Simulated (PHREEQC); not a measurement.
PHREEQC input (ion-association model, phreeqc.dat):

```
SOLUTION 1
  temp 25
  units mol/kgw
  pH 7 charge
  S(6) 0.09012
  Zn 0.00012
  Mg 0.077
END
```

Output (species under 1e-08 mol/kgw left out):

```
Initial solution 1.

-----------------------------Solution composition------------------------------

	Elements           Molality       Moles

	Mg                7.700e-02   7.700e-02
	S(6)              9.012e-02   9.012e-02
	Zn                1.200e-04   1.200e-04

----------------------------Description of solution----------------------------

                                       pH  =   2.028      Charge balance
                                       pe  =   4.000
    Specific Conductance (µS/cm,  25°C)  = 10437
                        Density (g/cm³)  =   1.00699
                               Volume (L)  =   1.00355
                        Activity of water  =   0.998
                 Ionic strength (mol/kgw)  =   1.680e-01
                       Mass of water (kg)  =   1.000e+00
                 Total alkalinity (eq/kg)  =  -2.600e-02
                       Temperature (°C)  =  25.00
                  Electrical balance (eq)  =   1.313e-14
 Percent error, 100*(Cat-|An|)/(Cat+|An|)  =   0.00
                               Iterations  =   9
                                  Total H  = 1.110384e+02
                                  Total O  = 5.586670e+01

----------------------------Distribution of species----------------------------

                                               Log       Log       Log    mole V
   Species          Molality    Activity  Molality  Activity     Gamma  cm³/mol

   H+              1.166e-02   9.379e-03    -1.933    -2.028    -0.095      0.00
   H2O             5.551e+01   9.976e-01     1.744    -0.001     0.000     18.07
Mg            7.700e-02
   Mg+2            3.937e-02   1.407e-02    -1.405    -1.852    -0.447    -20.98
   MgSO4           3.763e-02   3.912e-02    -1.424    -1.408     0.017      5.84
S(6)          9.012e-02
   SO4-2           3.807e-02   1.186e-02    -1.419    -1.926    -0.506     15.94
   MgSO4           3.763e-02   3.912e-02    -1.424    -1.408     0.017      5.84
   HSO4-           1.434e-02   1.081e-02    -1.843    -1.966    -0.123     40.62
   ZnSO4           4.816e-05   5.006e-05    -4.317    -4.300     0.017     21.71
   Zn(SO4)2-2      1.492e-05   4.826e-06    -4.826    -5.316    -0.490    -10.46
Zn            1.200e-04
   Zn+2            5.691e-05   1.801e-05    -4.245    -4.745    -0.500    -24.54
   ZnSO4           4.816e-05   5.006e-05    -4.317    -4.300     0.017     21.71
   Zn(SO4)2-2      1.492e-05   4.826e-06    -4.826    -5.316    -0.490    -10.46

------------------------------Saturation indices-------------------------------

  Phase               SI** log IAP   log K(298 K,   1 atm)

  H2(g)           -12.10    -15.21   -3.10  H2
  H2O(g)           -1.50     -0.00    1.50  H2O
  O2(g)           -59.08    -61.97   -2.89  O2
  Zn(OH)2(e)      -12.19     -0.69   11.50  Zn(OH)2

**For a gas, SI = log10(fugacity). Fugacity = pressure * phi / 1 atm.
  For ideal gases, phi = 1.
```

This is a speciation only: nothing precipitates in the calculation. Rows of some solids may be left out of the saturation table. The pe isn't typed and stays at its default of 4, so the indices of metals, sulfur and redox gases mean little.
